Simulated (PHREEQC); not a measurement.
HCl is added in steps, without added water, to 1 kg of water holding 0.0092 mol HF, 0.29 mol (CH3)4NF and 0.00083 mol H4SiO4, at 90 °C. O2 is buffered at 0.21 atm. No CO2 enters from the air. Only these solids could form: SiO2(a).

Base run: PHREEQC, ion-association model, phreeqc.dat. Each further column changes one thing. The table gives HF (mol/kgw).

| HCl added (mol) | base | HF from 0.0092 to 0.0138 mol/kgw | (CH3)4NF from 0.29 to 0.145 mol/kgw | (CH3)4NF from 0.29 to 0.435 mol/kgw | no solid may form |
|---|---|---|---|---|---|
| 0 | 0.00274 | 0.00488 | 0.00374 | 0.00218 | 0.00274 |
| 0.03 | 0.0182 | 0.0206 | 0.0252 | 0.0142 | 0.0182 |
| 0.045 | 0.0269 | 0.0295 | 0.0376 | 0.0210 | 0.0269 |
| 0.075 | 0.0468 | 0.0496 | 0.0658 | 0.0360 | 0.0468 |
| 0.105 | 0.0701 | 0.0733 | 0.0983 | 0.0533 | 0.0701 |
| 0.12 | 0.0831 | 0.0865 | 0.115 | 0.0630 | 0.0831 |
| 0.15 | 0.112 | 0.116 | 0.141 | 0.0844 | 0.112 |
| 0.18 | 0.145 | 0.149 | 0.146 | 0.109 | 0.145 |
| 0.195 | 0.162 | 0.166 | 0.147 | 0.122 | 0.162 |
| 0.225 | 0.199 | 0.204 | 0.148 | 0.152 | 0.199 |
| 0.255 | 0.237 | 0.242 | 0.148 | 0.184 | 0.237 |
| 0.27 | 0.255 | 0.259 | 0.148 | 0.202 | 0.255 |
| 0.3 | 0.278 | 0.282 | 0.148 | 0.239 | 0.278 |

(CH3)4N+ isn't in the database: it is added as a free cation with an ion size of 4 Å. Away from 25 °C the constants follow the database's enthalpies or fits; those with neither stay at their 25 °C values. SiF6-2 is the database's only silicon fluoride.
